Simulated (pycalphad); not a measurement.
# Phase fractions of Ti-4.6Si (at.%)

Source of the numbers: pycalphad with the COST 507 light-alloy database (1999); pressure 1 atm. These are 1990s assessments: newer ones move some temperatures and phases. Phase fractions are per mole of atoms. Kinetics are ignored, which matters at the lower temperatures.

| T (K) | LIQUID | BCC_A2 | SI3TI5 | SITI3 | HCP_A3 |
|---|---|---|---|---|---|
| 1925 | 1.000 | - | - | - | - |
| 1850 | 0.878 | 0.122 | - | - | - |
| 1775 | 0.460 | 0.540 | - | - | - |
| 1700 | 0.257 | 0.743 | - | - | - |
| 1625 | 0.018 | 0.982 | - | - | - |
| 1550 | - | 0.995 | 0.005 | - | - |
| 1475 | - | 0.979 | 0.021 | - | - |
| 1400 | - | 0.938 | - | 0.062 | - |
| 1325 | - | 0.908 | - | 0.092 | - |
| 1250 | - | 0.883 | - | 0.117 | - |
| 1175 | - | 0.864 | - | 0.136 | - |
| 1100 | - | - | - | 0.168 | 0.832 |
| 1025 | - | - | - | 0.169 | 0.831 |
| 950 | - | - | - | 0.170 | 0.830 |
| 875 | - | - | - | 0.170 | 0.830 |
| 800 | - | - | - | 0.171 | 0.829 |
| 725 | - | - | - | 0.172 | 0.828 |
| 650 | - | - | - | 0.174 | 0.826 |
| 575 | - | - | - | 0.175 | 0.825 |
| 500 | - | - | - | 0.176 | 0.824 |

Database names, with the compositions (at.%) that they take in these runs: SI3TI5: Ti 64 Si 36; SITI3: Ti 75 Si 25. BCC_A2 is bcc; HCP_A3 is hcp.
